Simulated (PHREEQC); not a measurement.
A solution holds 2.3 mmol/kgw CuSO4, 0.26 mmol/kgw HNO3 and 0.15 mmol/kgw KCl, at 25 °C. Closed to the air; pH follows from the charge balance.

The numbers come from PHREEQC with the ion-association model, wateq4f.dat.

Q: Give the saturation index SI = log(IAP/K) of Tenorite (CuO), Chalcanthite (CuSO4:5H2O), Atacamite (Cu2(OH)3Cl), Antlerite (Cu3(OH)4SO4), before anything precipitates. Which could form?

A: Tenorite -3.14; Chalcanthite -3.11; Atacamite -5.92; Antlerite -5.08. All of them are undersaturated. (pH 3.67.)

A positive SI says that a solid can form, not how fast.
